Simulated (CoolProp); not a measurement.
R1234ze(E) at 350.51 K and 1.41 MPa is throttled through a valve to 0.101 MPa with no heat exchange. Each further row changes one setting.

The numbers come from the reference Helmholtz-energy equation of state, Thol 2016 in CoolProp.

```json
[
 {"case": "as stated", "temperature change (K)": "-20.2", "final density (kg/m³)": "4.26"},
 {"case": "outlet pressure 0.0303 MPa", "temperature change (K)": "-21.2", "final density (kg/m³)": "1.27"},
 {"case": "outlet pressure 0.131 MPa", "temperature change (K)": "-19.8", "final density (kg/m³)": "5.55"}
]
```
